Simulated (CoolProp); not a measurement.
The fluid at 298.15 K and 2.28 MPa is throttled through a valve to 1 MPa with no heat exchange. The same conditions are run with several fluids, on thermodynamics alone (safety and materials aside).

Model: reference Helmholtz-energy equation of state of each fluid (R1234yf: Lemmon 2022; benzene: Thol 2012; R245ca: Zhou 2016; R143a: Lemmon and Jacobsen 2000; o-xylene: Zhou 2012), in CoolProp.

Q: Rank R1234yf, benzene, R245ca, R143a, o-xylene by temperature change (K), highest first.

A: o-xylene (+0.6), benzene (+0.5), R245ca (+0.3), R1234yf (+0.0), R143a (-8.7)

| fluid | final phase | final density (kg/m³) |
|---|---|---|
| R1234yf | liquid | 1090 |
| benzene | liquid | 874 |
| R245ca | liquid | 1390 |
| R143a | two-phase, vapour fraction 0.080 | 365 |
| o-xylene | liquid | 876 |
